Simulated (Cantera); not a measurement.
Input: 1 mol C2H2, 0.083 mol O2, 27 mol N2, held at 1.10 mbar.

Equilibrium computed with Cantera from the NASA thermochemical tables; the gas is ideal and each condensed phase is pure. Candidate condensed phases: C, C6H6, C7H8, C8H18, H2O; 136 gas species. The numbers say what is thermodynamically allowed, not how fast it happens. All values below are at 2175 °C.

Base state: N2 0.930, H 0.0498, H2 0.00687, CO 0.00574, HCN 0.00496, CN 0.00193, HNC 0.000546, C3 0.000198 (mole fractions); condensed: C(graphite).

**Question.** What changes in the equilibrium state with this change: pressure from 1.10 mbar to 17.0 Pa?

**Answer.** 
```json
[
 {"species": "N2", "before": "0.930", "after": "0.921"},
 {"species": "H", "before": "0.0498", "after": "0.0624"},
 {"species": "CO", "before": "0.00574", "after": "0.00568"},
 {"species": "H2", "before": "0.00687", "after": "0.00167"},
 {"species": "C3", "before": "0.000198", "after": "0.00128"},
 {"species": "C2", "before": "1.80e-5", "after": "0.000117"},
 {"species": "C(graphite), mol", "before": "1.59", "after": "1.47"}
]
```
